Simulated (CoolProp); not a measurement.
A single-stage vapour-compression cycle with R1123: evaporating at 245.15 K (dew point), condensing at 278.15 K (bubble point), superheat 0 K, subcooling 2 K, compressor efficiency 0.85, no pressure losses. Each further row changes one setting.

Values from CoolProp's reference Helmholtz-energy equation of state, Akasaka 2020.

```csv
case,cooling COP,pressure ratio,discharge temperature (K),refrigerating effect (kJ/kg),volumetric capacity (kJ/m³)
as stated,5.32,2.90,292.9,155,3000
evaporating temperature 250.15 K,[?],2.42,290.3,[?],[?]
condensing temperature 273.15 K,[?],2.51,286.0,163,3140
subcooling 7 K,5.58,2.90,292.9,163,3140
superheat 10 K,[?],2.90,[?],164,[?]
compressor efficiency 0.75,4.69,2.90,[?],155,3000
```

Fill in the missing entries.


- evaporating temperature 250.15 K, cooling COP: 6.54
- evaporating temperature 250.15 K, refrigerating effect (kJ/kg): 158
- evaporating temperature 250.15 K, volumetric capacity (kJ/m³): 3630
- condensing temperature 273.15 K, cooling COP: 6.47
- superheat 10 K, cooling COP: 5.30
- superheat 10 K, discharge temperature (K): 303.0
- superheat 10 K, volumetric capacity (kJ/m³): 2990
- compressor efficiency 0.75, discharge temperature (K): 296.7
